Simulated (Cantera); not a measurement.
Input (Python, Cantera) and output of one run.

```python
import numpy as np
import cantera as ct

gas_names = """
    OH H2
""".split()
cond_names = """
    Hg(cr) Hg(L) HgO(s)
""".split()


# ... load() reads the species with a 1 bar reference pressure and builds the phases ...
species = {s.name: s for s in load("nasa_gas.yaml", gas_names) + load("nasa_condensed.yaml", cond_names)}
# Each term lists the table entries of one substance; the one whose range holds T is used.
reactions = {
    '2 Hg + 2 OH(g) = H2(g) + 2 HgO':
        [(-2, ['Hg(cr)', 'Hg(L)']), (-2, ['OH']), (1, ['H2']), (2, ['HgO(s)'])],
}


def pick(names, T):
    return next(species[n] for n in names if species[n].thermo.min_temp <= T <= species[n].thermo.max_temp)


results = []
for label, terms in reactions.items():
    print(label)
    print("     T/K   dH/kJ  dS/(J/K)   dG/kJ   log10 K")
    for T in [300, 375, 425, 475, 525, 575, 625, 675, 725, 775]:
        used = [(nu, pick(names, T)) for nu, names in terms]
        dH = sum(nu * s.thermo.h(T) for nu, s in used) / 1e6
        dS = sum(nu * s.thermo.s(T) for nu, s in used) / 1e3
        dG = dH - T * dS / 1e3
        logK = -dG * 1e6 / (ct.gas_constant * T * np.log(10))
        results.append((label, T, dH, dS, dG, logK, [s.name for _, s in used]))
        print(f"{T:8g} {dH:8.1f} {dS:8.1f} {dG:8.1f} {logK:8.2f}")
```

Result:

```
2 Hg + 2 OH(g) = H2(g) + 2 HgO
     T/K   dH/kJ  dS/(J/K)   dG/kJ   log10 K
     300   -260.3   -248.3   -185.8    32.35
     375   -259.8   -247.0   -167.2    23.29
     425   -259.2   -245.6   -154.9    19.03
     475   -258.5   -243.8   -142.6    15.69
     525   -257.5   -241.9   -130.5    12.98
     575   -256.4   -239.9   -118.5    10.76
     625   -255.2   -237.9   -106.5     8.90
     675   -253.9   -235.9    -94.7     7.33
     725   -252.5   -233.9    -82.9     5.97
     775   -251.1   -232.0    -71.3     4.80
```

Cantera with NASA thermochemical tables; ideal gases at 1 bar, condensed phases pure. Condensed species are held in their standard states even where they would react or evaporate.
